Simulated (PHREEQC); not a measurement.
Predominance of Fe at 25 °C: total Fe 2e-05 mol/kgw, in an inert sodium salt; pH is set by adding NaOH or an inert acid, and the ionic strength runs from 0.0011 to 0.13 mol/kgw over the map. No CO2 enters from the air. The second axis is log10 of total F in mol/kgw; Fe is present as Fe(3), under 0.21 atm of O2. Solids allowed: Hematite. Others were left out.  Each point names the form that holds most of the Fe.

The numbers come from PHREEQC with the ion-association model, wateq4f.dat.

```
log total F | pH from 1 to 9 in steps of 0.5
  -2.6 | C D D A A A A A A A A A A A A A A
  -3.1 | C C A A A A A A A A A A A A A A A
  -3.6 | C A A A A A A A A A A A A A A A A
  -4.1 | B A A A A A A A A A A A A A A A A
  -4.6 | B A A A A A A A A A A A A A A A A
  -5.1 | B A A A A A A A A A A A A A A A A
  -5.6 | B A A A A A A A A A A A A A A A A
  -6.1 | B A A A A A A A A A A A A A A A A
  -6.6 | B A A A A A A A A A A A A A A A A
  -7.1 | B A A A A A A A A A A A A A A A A
  -7.6 | B A A A A A A A A A A A A A A A A
  -8.1 | B A A A A A A A A A A A A A A A A
  -8.6 | B A A A A A A A A A A A A A A A A
```

Key: A = Hematite (solid), B = Fe+3, C = FeF+2, D = FeF2+.

Phases and species missing from the database can't appear, and slow reactions may keep a real system off this map. Fluoro complexes past AlF4- and FeF3 are missing from the database.
